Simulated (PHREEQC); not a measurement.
PHREEQC input (ion-association model, wateq4f.dat):

```
SOLUTION 1
  temp 45
  units mol/kgw
  pH 7 charge
  S(-2) 0.5
  Na 0.503325
  C(4) 0.0033
  As(3) 2.5e-05
END
```

Output (species under 1e-08 mol/kgw left out):

```
Initial solution 1.

-----------------------------Solution composition------------------------------

	Elements           Molality       Moles

	As(3)             2.500e-05   2.500e-05
	C(4)              3.300e-03   3.300e-03
	Na                5.033e-01   5.033e-01
	S(-2)             5.000e-01   5.000e-01

----------------------------Description of solution----------------------------

                                       pH  =   8.870      Charge balance
                                       pe  =   4.000
                        Activity of water  =   0.983
                 Ionic strength (mol/kgw)  =   5.026e-01
                       Mass of water (kg)  =   1.000e+00
                 Total alkalinity (eq/kg)  =   5.033e-01
                       Total CO2 (mol/kg)  =   3.300e-03
                       Temperature (°C)  =  45.00
                  Electrical balance (eq)  =   3.917e-10
 Percent error, 100*(Cat-|An|)/(Cat+|An|)  =   0.00
                               Iterations  =   7
                                  Total H  = 1.115158e+02
                                  Total O  = 5.551619e+01

----------------------------Distribution of species----------------------------

                                               Log       Log       Log    mole V
   Species          Molality    Activity  Molality  Activity     Gamma  cm³/mol

   OH-             4.595e-05   2.861e-05    -4.338    -4.544    -0.206     (0)
   H2O             5.551e+01   9.829e-01     1.744    -0.007     0.000     18.19
As(3)         2.500e-05
   AsS(OH)(HS)-    2.500e-05   1.681e-05    -4.602    -4.774    -0.172     (0)
C(4)          3.300e-03
   HCO3-           1.600e-03   1.093e-03    -2.796    -2.961    -0.165     (0)
   NaCO3-          1.269e-03   8.674e-04    -2.897    -3.062    -0.165     (0)
   CO3-2           2.365e-04   5.160e-05    -3.626    -4.287    -0.661     (0)
   NaHCO3          1.921e-04   2.157e-04    -3.716    -3.666     0.050     (0)
   CO2             2.604e-06   2.924e-06    -5.584    -5.534     0.050     (0)
Na            5.033e-01
   Na+             5.019e-01   3.507e-01    -0.299    -0.455    -0.156     (0)
   NaCO3-          1.269e-03   8.674e-04    -2.897    -3.062    -0.165     (0)
   NaHCO3          1.921e-04   2.157e-04    -3.716    -3.666     0.050     (0)
S(-2)         5.000e-01
   HS-             4.975e-01   3.097e-01    -0.303    -0.509    -0.206     (0)
   H2S             1.989e-03   2.232e-03    -2.701    -2.651     0.050     (0)
   S-2             4.897e-04   1.001e-04    -3.310    -4.000    -0.690     (0)
   AsS(OH)(HS)-    2.500e-05   1.681e-05    -4.602    -4.774    -0.172     (0)

------------------------------Saturation indices-------------------------------

  Phase               SI** log IAP   log K(318 K,   1 atm)

  Arsenolite      -24.81    -25.86   -1.05  As2O3
  As2S3(am)       -11.76    -53.97  -42.21  As2S3
  As_native       -40.26    -51.53  -11.26  As
  Claudetite      -24.83    -25.86   -1.03  As2O3
  CO2(g)           -3.86     -5.53   -1.67  CO2
  H2(g)           -25.74    -28.97   -3.23  H2
  H2O(g)           -1.03     -0.01    1.03  H2O
  H2S(g)           -1.44     -2.65   -1.21  H2S
  Nahcolite        -3.04     -3.42   -0.38  NaHCO3
  Natron           -4.69     -5.27   -0.59  Na2CO3:10H2O
  O2(g)           -25.40    -28.41   -3.01  O2
  Orpiment        -10.57    -53.97  -43.40  As2S3
  Realgar         -16.65    -35.17  -18.52  AsS
  Sulfur           18.66      4.00  -14.66  S
  Thermonatrite    -5.20     -5.20   -0.00  Na2CO3:H2O
  Trona            -7.00     -8.63   -1.62  NaHCO3:Na2CO3:2H2O

**For a gas, SI = log10(fugacity). Fugacity = pressure * phi / 1 atm.
  For ideal gases, phi = 1.
```

This is a speciation only: nothing precipitates in the calculation. Species that the database lacks are ignored. Constants without temperature data keep their 25 °C values here. The polysulfide entries of wateq4f.dat were taken out for this run. Rows of some solids may be left out of the saturation table. The pe isn't typed and stays at its default of 4, so the indices of metals, sulfur and redox gases mean little. Solids whose constants lack an enthalpy keep their 25 °C log K in the table.
